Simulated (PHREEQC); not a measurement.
**Acid mine or pickling water**

Synthetic water in mmol/kgw, 85 °C, pH 2.01, pe 8.7: Na 2.44; K 0.000338; Ca 2.69; Mg 2.32; Cl 3.47; S(6) 14.1; Mn(2) 0.00452.

Cl is adjusted to close the charge balance.
Valence states are taken as typed.

Equilibrium calculation in PHREEQC: ion-association model, wateq4f.dat.

Question: Give the saturation index SI = log(IAP/K) of Epsomite (MgSO4:7H2O), Gypsum (CaSO4:2H2O), before anything precipitates. Which could form?

Answer: Epsomite -4.14; Gypsum -0.99. All of them are undersaturated. (pH 2.01.)

Constants without temperature data keep their 25 °C values here.
